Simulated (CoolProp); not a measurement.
A single-stage vapour-compression cycle with the fluid: evaporating at 214.15 K (dew point), condensing at 283.15 K (bubble point), superheat 2 K, subcooling 5 K, compressor efficiency 0.9, no pressure losses. The same conditions are run with several fluids, on thermodynamics alone (safety and materials aside).

Values from CoolProp's reference Helmholtz-energy equation of state of each fluid (nitrous oxide: Lemmon 2006; hydrogen chloride: Thol 2018; R22: Kamei 1995; C2F6 (R116): Lemmon 2006; R143a: Lemmon and Jacobsen 2000; R1123: Akasaka 2020).

```json
[
 {"fluid": "nitrous oxide", "cooling COP": "1.83", "pressure ratio": "8.92", "discharge temperature (K)": "371.1", "refrigerating effect (kJ/kg)": "215", "volumetric capacity (kJ/m³)": "2550"},
 {"fluid": "hydrogen chloride", "cooling COP": "1.91", "pressure ratio": "9.15", "discharge temperature (K)": "423.3", "refrigerating effect (kJ/kg)": "298", "volumetric capacity (kJ/m³)": "2360"},
 {"fluid": "R22", "cooling COP": "2.16", "pressure ratio": "17.2", "discharge temperature (K)": "352.3", "refrigerating effect (kJ/kg)": "174", "volumetric capacity (kJ/m³)": "339"},
 {"fluid": "C2F6 (R116)", "cooling COP": "1.24", "pressure ratio": "9.36", "discharge temperature (K)": "288.8", "refrigerating effect (kJ/kg)": "36.2", "volumetric capacity (kJ/m³)": "772"},
 {"fluid": "R143a", "cooling COP": "2.06", "pressure ratio": "14.9", "discharge temperature (K)": "312.4", "refrigerating effect (kJ/kg)": "147", "volumetric capacity (kJ/m³)": "398"},
 {"fluid": "R1123", "cooling COP": "2.00", "pressure ratio": "12.7", "discharge temperature (K)": "319.7", "refrigerating effect (kJ/kg)": "137", "volumetric capacity (kJ/m³)": "740"}
]
```
